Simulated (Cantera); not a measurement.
A freely propagating, adiabatic, planar premixed flame of C2H4 : O2 : N2 = 1 : 2.14 : 8.06 (molar parts), equivalence ratio 1.4, unburnt at 575 K and 0.133 bar; mixture-averaged transport, grid criteria slope 0.08 and curve 0.16, no radiation.

Computed with Cantera and GRI-Mech 3.0 (53 species, 325 reactions). GRI-Mech 3.0 was tuned for natural gas; its chemistry of ethylene as a main component is partial and can be far from experiment. Burning velocities carry a grid error of a few per cent, more on coarse grids.

### Question
How do the results move with these cheaper or finer settings: unity-Lewis-number transport; multicomponent transport; multicomponent+Soret transport; grid criteria slope 0.5, curve 1; grid criteria slope 0.25, curve 0.5; grid criteria slope 0.03, curve 0.06?

### Answer
```csv
setting,laminar burning velocity,thermal thickness,peak x(CH2O),peak x(CH2),grid points
as above,277 cm/s,1.63 mm,0.00215,0.000200,169
unity-Lewis-number transport,189 cm/s,1.76 mm,0.00177,0.000148,157
multicomponent transport,277 cm/s,1.65 mm,0.00216,0.000199,169
multicomponent+Soret transport,273 cm/s,1.63 mm,0.00219,0.000198,169
"grid criteria slope 0.5, curve 1",295 cm/s,1.97 mm,0.00208,0.000183,58
"grid criteria slope 0.25, curve 0.5",280 cm/s,1.73 mm,0.00214,0.000194,84
"grid criteria slope 0.03, curve 0.06",275 cm/s,1.59 mm,0.00215,0.000201,397
```
The base run took very roughly 22 core-seconds.
Unity Lewis numbers drop preferential diffusion, which matters most where H2 and H carry the flame; Soret adds thermal diffusion.
